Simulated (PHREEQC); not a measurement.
# Acid mine or pickling water: an equilibrium model

Synthetic water in mmol/kgw, 25 °C, pH 2.16, pe 8.3:

| constituent | mmol/kgw |
|---|---|
| Na | 88.8 |
| K | 1.16 |
| Ca | 4.4 |
| Mg | 1.59 |
| Cl | 21.8 |
| S(6) | 44.6 |
| Zn | 0.197 |
| F | 0.0645 |
| Ni | 2.51 |
| Ba | 0.02 |
| Pb | 0.192 |

Cl is adjusted to close the charge balance.
Valence states are taken as typed.

The numbers come from PHREEQC with the ion-association model, wateq4f.dat.

**Question.** Give the saturation index SI = log(IAP/K) of Anglesite (PbSO4), Barite (BaSO4), Matlockite (PbClF), Epsomite (MgSO4:7H2O), before anything precipitates. Which could form?

**Answer.** Anglesite +1.04; Barite +2.37; Matlockite -2.13; Epsomite -3.37. Supersaturated: Anglesite, Barite. (pH 2.16.)
